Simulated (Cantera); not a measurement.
Standard-state values (1 bar) from the NASA 1993 polynomials, evaluated with Cantera. Values are per mole of reaction as written; species without (g) are pure solids or liquids, kept so even where they would boil at 1 bar.

Q: Between 425 and 950 K, where is each reaction favourable under standard conditions?
- HgO → Hg(g) + O(g)
- Hg(g) + 2 NO(g) → N2O(g) + HgO

A: 
- HgO → Hg(g) + O(g): ΔG° is 288 kJ at 425 K and 152 kJ at 950 K; it stays positive (K < 1). ΔH° is 394 kJ and ΔS° 254 J/K at 950 K.
- Hg(g) + 2 NO(g) → N2O(g) + HgO: ΔG° is -123 kJ at 425 K and 32 kJ at 950 K; it changes sign between 800 and 875 K. ΔH° is -241 kJ and ΔS° -288 J/K at 950 K.
